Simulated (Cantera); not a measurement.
A counterflow diffusion flame at 2.50 bar, nozzles 20 mm apart: fuel side C₂H₄ = 1 (molar parts) at 575 K, oxidiser side O₂ : N₂ = 0.24 : 0.76 (molar parts) at 775 K, fuel mass flux 1.3 times the oxidiser's; mixture-averaged transport, no radiation.

Computed with Cantera and GRI-Mech 3.0 (53 species, 325 reactions). GRI-Mech 3.0 was tuned for natural gas; its chemistry of ethylene as a main component is partial and can be far from experiment. GRI-Mech 3.0 has no aromatics or soot, which form on the fuel side of real flames. The maximum strain rate includes the flame's own expansion and is several times the mean.

x: mole fraction; the columns are a selection and need not sum to one.

```csv
oxidiser flux (kg/m²/s),max strain (1/s),mean strain (1/s),T max (K),peak x OH,peak x H,peak x NO,peak x CO,peak x C₂H₂
0.62,296,55.1,2599,0.0138,0.00552,0.00167,0.151,0.106
0.85,401,75.5,2580,0.0139,0.00570,0.00139,0.147,0.106
1.1,___,97.7,2562,0.0140,0.00585,___,0.143,0.106
1.6,739,142,2537,0.0141,0.00613,0.00104,0.138,0.106
2.1,___,186,2521,0.0142,0.00637,___,0.135,0.106
2.8,1270,249,2506,0.0143,0.00665,0.000876,0.132,0.105
3.9,1740,346,2491,0.0144,0.00701,0.000803,0.130,0.105
5.2,2290,462,2476,0.0144,0.00732,0.000742,0.127,0.104
7.1,3090,630,2458,0.0143,0.00765,0.000678,0.125,0.103
9.6,4110,852,2439,0.0142,0.00796,0.000615,0.122,0.103
```

**Question.** Complete the blanks.

**Answer.** 
- 1.1, max strain (1/s): 515
- 1.1, peak x NO: 0.00122
- 2.1, max strain (1/s): 960
- 2.1, peak x NO: 0.000954
